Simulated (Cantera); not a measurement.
A closed system holds: 1 mol CHF3, 0.049 mol H2, held at 13.0 Pa.

Points: T (K) = 1225, 1300, 1375, 1450, 1525, 1600, 1675, 1750, 1825, 1900, 1975, 2050.

Cantera's Mixture.equilibrate('TP', solver="vcs", rtol=1e-11, max_steps=5000) on the NASA tables stopped like this:

```
ERROR: FAILURE its = 5001!

*******************************************************************************
CanteraError thrown by MultiPhase::equilibrate:
VCS solver failed. Return code: -1
*******************************************************************************
```

What got this run through?

One answer among several that fit: The failure is numerical, not chemical. The same input converged with solver="gibbs", rtol=1e-10, max_steps=50000, and the result passed a check of the equilibrium conditions:
```
log10 of partial pressures in bar; condensed amounts in mol
       T/K        HF         F       CF4       CF2       CF3        CF     C(gr)
      1225    -4.042    -9.280    -4.406    -8.764    -9.585   -14.388    0.5245
      1300    -4.042    -8.502    -4.406    -8.073    -9.025   -13.191    0.5245
      1375    -4.042    -7.808    -4.406    -7.458    -8.527   -12.126    0.5243
      1450    -4.043    -7.187    -4.407    -6.908    -8.081   -11.172    0.5239
      1525    -4.044    -6.627    -4.410    -6.415    -7.682   -10.314    0.5228
      1600    -4.046    -6.120    -4.418    -5.971    -7.324    -9.538    0.5201
      1675    -4.052    -5.663    -4.439    -5.575    -7.009    -8.835    0.5144
      1750    -4.067    -5.251    -4.487    -5.228    -6.743    -8.201    0.5039
      1825    -4.097    -4.889    -4.594    -4.941    -6.547    -7.636     0.489
      1900    -4.150    -4.589    -4.825    -4.744    -6.465    -7.149    0.4826
      1975    -4.214    -4.372    -5.280    -4.684    -6.571    -6.760    0.5257
      2050    -4.261    -4.245    -5.999    -4.777    -6.893    -6.474    0.6362
```

The gas is ideal and each condensed phase is pure. Gases not in the tables: C2F6 and larger saturated fluorocarbons.
